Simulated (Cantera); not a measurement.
Predominance diagram of Cu at 1250 K against the partial pressures of O₂ and H₂O (log10, bar). Source: NASA polynomial tables (part measured, part estimated), evaluated in Cantera. Candidates: Cu(s), CuO(s), Cu(OH)₂(s), Cu₂O(s). Only these pure phases compete in this equilibrium. 

```
log p(H₂O) \ log p(O₂)
        columns: -32, -30.6, -29.2, -27.8, -26.4, -25, -23.7, -22.3, -20.9, -19.5, -18.1, -16.7, -15.3, -13.9, -12.5, -11.1, -9.7, -8.3, -7, -5.6, -4.2, -2.8, -1.4, 0
      0  A A A A A A A A A A A B B B B B B B B C C C C D
   -1.1  A A A A A A A A A A B B B B B B B B B C C C C D
   -2.1  A A A A A A A A B B B B B B B B B B B C C C C D
   -3.2  A A A A A A A B B B B B B B B B B B B C C C C D
   -4.3  A A A A A B B B B B B B B B B B B B B C C C C D
   -5.4  A A A A B B B B B B B B B B B B B B B C C C C D
   -6.4  A A B B B B B B B B B B B B B B B B B C C C C D
   -7.5  A B B B B B B B B B B B B B B B B B B C C C C D
   -8.6  B B B B B B B B B B B B B B B B B B B C C C C D
   -9.6  B B B B B B B B B B B B B B B B B B B C C C C D
  -10.7  B B B B B B B B B B B B B B B B B B B C C C C D
  -11.8  B B B B B B B B B B B B B B B B B B B C C C C D
  -12.9  B B B B B B B B B B B B B B B B B B B C C C C D
  -13.9  B B B B B B B B B B B B B B B B B B B C C C C D
    -15  B B B B B B B B B B B B B B B B B B B C C C C D
```

A: out of reach (another gas would pass 10 bar, or a non-metal would condense); B: Cu(s); C: Cu₂O(s); D: CuO(s).
